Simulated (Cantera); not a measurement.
Predominance diagram of Sr at 1125 K against the partial pressures of O2 and F2 (log10, bar). Cantera with NASA thermochemical tables; ideal gases at 1 bar, condensed phases pure. Candidates: Sr(l), SrF2(s), SrO(s). Only these pure phases compete in this equilibrium. Not in the tables: the peroxide, oxide halides.

Q: Which phase is stable at these pairs, and which metal-bearing vapour leads over it? (-9.2, -14.2); (-18.5, -26.9); (-13.9, 1); (-4.6, -19.3); (-37, -6.6); (-27.8, -9.2); (-20.8, -4.1)

A: 
| log p(O2) | log p(F2) | phase | chief vapour | log p (bar) |
|---|---|---|---|---|
| -9.2 | -14.2 | SrF2(s) | SrF2 | -10.6 |
| -18.5 | -26.9 | SrF2(s) | SrF2 | -10.6 |
| -13.9 | 1 | SrF2(s) | SrF2 | -10.6 |
| -4.6 | -19.3 | SrF2(s) | SrF2 | -10.6 |
| -37 | -6.6 | SrF2(s) | SrF2 | -10.6 |
| -27.8 | -9.2 | SrF2(s) | SrF2 | -10.6 |
| -20.8 | -4.1 | SrF2(s) | SrF2 | -10.6 |
